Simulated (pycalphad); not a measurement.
Source of the numbers: pycalphad with the COST 507 light-alloy database (1999); pressure 1 atm. No gas phase is included, though pure Mn would boil below 2350 K. The data set is of 1999 and partly superseded. Kinetics are ignored, which matters at the lower temperatures.

Molar enthalpy of Mn-77.4Si (at.%) in equilibrium (SER reference):

```tsv
T (K)	H (kJ/mol)	phases
2350	84.83	LIQUID
2270	82.28	LIQUID
2190	79.73	LIQUID
2110	77.17	LIQUID
2030	74.62	LIQUID
1950	72.07	LIQUID
1870	69.52	LIQUID
1790	66.97	LIQUID
1710	64.42	LIQUID
1630	61.86	LIQUID
1590	60.58	LIQUID
1550	59.30	LIQUID
1470	45.50	LIQUID + DIAMOND_A4
1390	14.36	MN11SI19 + DIAMOND_A4
1350	13.24	MN11SI19 + DIAMOND_A4
1310	12.13	MN11SI19 + DIAMOND_A4
1230	9.94	MN11SI19 + DIAMOND_A4
1150	7.81	MN11SI19 + DIAMOND_A4
1070	5.73	MN11SI19 + DIAMOND_A4
990	3.69	MN11SI19 + DIAMOND_A4
910	1.70	MN11SI19 + DIAMOND_A4
830	-0.25	MN11SI19 + DIAMOND_A4
750	-2.16	MN11SI19 + DIAMOND_A4
670	-4.03	MN11SI19 + DIAMOND_A4
590	-5.86	MN11SI19 + DIAMOND_A4
510	-7.68	MN11SI19 + DIAMOND_A4
```

Cooling from 1550 K to 1390 K, across the freezing range, releases 44.9 kJ/mol, or 1320 J/g. The slope is 32 J/(mol K) in the liquid and 28 J/(mol K) just below the solidus, where it includes any heat of precipitation. Liquidus 1545 K, solidus 1417 K. Changes were sought between steps of 40 K, so a narrower field can be missed.

Database names, with the compositions (at.%) that they take in these runs: MN11SI19: Si 63 Mn 37. DIAMOND_A4 is diamond (Si).
